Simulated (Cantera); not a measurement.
## Reactions in the system N-O-V

Cantera with NASA thermochemical tables; ideal gases at 1 bar, condensed phases pure. Values are per mole of reaction as written; species without (g) are pure solids or liquids, kept so even where they would boil at 1 bar. VN, VO: taken at fixed stoichiometry.

2 V + NO(g) → VO + VN

| T (K) | ΔH° (kJ) | ΔS° (J/K) | ΔG° (kJ) | log10 K |
|---|---|---|---|---|
| 300 | -740.2 | -192.2 | -682.5 | 118.83 |
| 423 | -739.2 | -189.6 | -659.0 | 81.38 |
| 623 | -736.4 | -184.3 | -621.6 | 52.12 |
| 823 | -732.9 | -179.4 | -585.3 | 37.15 |
| 1023 | -729.1 | -175.3 | -549.8 | 28.07 |
| 1223 | -724.9 | -171.5 | -515.1 | 22.00 |
| 1423 | -720.6 | -168.3 | -481.2 | 17.66 |
| 1623 | -716.2 | -165.4 | -447.8 | 14.41 |

V2O4 + 2 NO(g) → 6 O(g) + 2 VN

| T (K) | ΔH° (kJ) | ΔS° (J/K) | ΔG° (kJ) | log10 K |
|---|---|---|---|---|
| 300 | 2305.4 | 516.1 | 2150.6 | -374.45 |
| 423 | 2299.4 | 498.1 | 2088.7 | -257.93 |
| 623 | 2302.4 | 504.0 | 1988.5 | -166.72 |
| 823 | 2304.2 | 506.6 | 1887.4 | -119.79 |
| 1023 | 2305.3 | 507.7 | 1785.9 | -91.19 |
| 1223 | 2305.9 | 508.3 | 1684.3 | -71.94 |
| 1423 | 2306.2 | 508.5 | 1582.6 | -58.09 |
| 1623 | 2306.3 | 508.5 | 1480.9 | -47.66 |
